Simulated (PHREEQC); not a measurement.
Part of a PHREEQC output (ion-association model, phreeqc.dat) (species under 1e-09 mol/kgw left out):

```
Initial solution 1.

-----------------------------Solution composition------------------------------

	Elements           Molality       Moles

	B                 3.000e-04   3.000e-04
	F                 9.240e-02   9.240e-02
	N(-3)             3.600e-03   3.600e-03
	S(6)              1.400e-01   1.400e-01
	Si                1.400e-02   1.400e-02

----------------------------Description of solution----------------------------

                                       pH  =   0.866      Charge balance
                                       pe  =   4.000
    Specific Conductance (µS/cm,  56°C)  = 95784
                        Density (g/cm³)  =   0.99468
                               Volume (L)  =   1.02157
                        Activity of water  =   0.994
                 Ionic strength (mol/kgw)  =   2.003e-01
                       Mass of water (kg)  =   1.000e+00
                 Total alkalinity (eq/kg)  =  -3.688e-01
                       Temperature (°C)  =  56.00
                  Electrical balance (eq)  =   2.349e-12
 Percent error, 100*(Cat-|An|)/(Cat+|An|)  =   0.00
                               Iterations  =  12
                                  Total H  = 1.113563e+02
                                  Total O  = 5.607500e+01

----------------------------Distribution of species----------------------------

                                               Log       Log       Log    mole V
   Species          Molality    Activity  Molality  Activity     Gamma  cm³/mol

   H+              1.728e-01   1.362e-01    -0.763    -0.866    -0.103      0.00
   H2O             5.551e+01   9.940e-01     1.744    -0.003     0.000     18.29
B             3.000e-04
   BF4-            2.472e-04   1.813e-04    -3.607    -3.742    -0.135     (0)
   H3BO3           4.324e-05   4.528e-05    -4.364    -4.344     0.020     40.92
   BF3OH-          7.989e-06   5.857e-06    -5.098    -5.232    -0.135     (0)
   BF2(OH)2-       1.545e-06   1.133e-06    -5.811    -5.946    -0.135     (0)
   BF(OH)3-        1.898e-09   1.392e-09    -8.722    -8.856    -0.135     (0)
F             9.240e-02
   HF              2.025e-02   2.121e-02    -1.693    -1.673     0.020     13.47
   SiF6-2          1.184e-02   3.301e-03    -1.927    -2.481    -0.555     45.11
   BF4-            2.472e-04   1.813e-04    -3.607    -3.742    -0.135     (0)
   F-              8.299e-05   5.754e-05    -4.081    -4.240    -0.159     -1.14
   BF3OH-          7.989e-06   5.857e-06    -5.098    -5.232    -0.135     (0)
   HF2-            7.293e-06   5.347e-06    -5.137    -5.272    -0.135     23.15
   BF2(OH)2-       1.545e-06   1.133e-06    -5.811    -5.946    -0.135     (0)
   BF(OH)3-        1.898e-09   1.392e-09    -8.722    -8.856    -0.135     (0)
N(-3)         3.600e-03
   NH4+            3.465e-03   2.308e-03    -2.460    -2.637    -0.176     18.62
   NH4SO4-         1.354e-04   9.926e-05    -3.868    -4.003    -0.135     44.19
S(6)          1.400e-01
   HSO4-           1.277e-01   9.360e-02    -0.894    -1.029    -0.135     41.84
   SO4-2           1.219e-02   3.338e-03    -1.914    -2.477    -0.563     18.16
   NH4SO4-         1.354e-04   9.926e-05    -3.868    -4.003    -0.135     44.19
Si            1.400e-02
   SiF6-2          1.184e-02   3.301e-03    -1.927    -2.481    -0.555     45.11
   H4SiO4          2.161e-03   2.263e-03    -2.665    -2.645     0.020     50.23

------------------------------Saturation indices-------------------------------

  Phase               SI** log IAP   log K(329 K,   1 atm)

  Chalcedony        0.59     -2.64   -3.23  SiO2
  H2(g)            -9.86    -13.00   -3.14  H2
  H2O(g)           -0.79     -0.00    0.79  H2O
  NH3(g)          -11.38    -10.16    1.22  NH3
  O2(g)           -54.26    -57.32   -3.05  O2
  Quartz            0.93     -2.64   -3.57  SiO2
  SiO2(a)          -0.16     -2.64   -2.48  SiO2

**For a gas, SI = log10(fugacity). Fugacity = pressure * phi / 1 atm.
  For ideal gases, phi = 1.
```

Task: What share of the N does its main species hold, and what mean charge does dissolved N carry?

Result: NH4+ holds 96 % of the N; over all its species the charge per N is 0.92.

No solid was allowed to form. Saturation is exceeded, for instance for Quartz (slow to form), Chalcedony (slow to form); the values hold only as long as no solid forms. Complexes and solids missing from the database can't appear. Constants without temperature data keep their 25 °C values here. SiF6-2 is the database's only silicon fluoride. Real BF4- forms and hydrolyses slowly; the run takes it at equilibrium. Rows of some solids may be left out of the saturation table. The pe isn't typed and stays at its default of 4, so the indices of metals, sulfur and redox gases mean little. The printed conductance leaves out ions that have no diffusion coefficient in the database. Solids whose constants lack an enthalpy keep their 25 °C log K in the table.
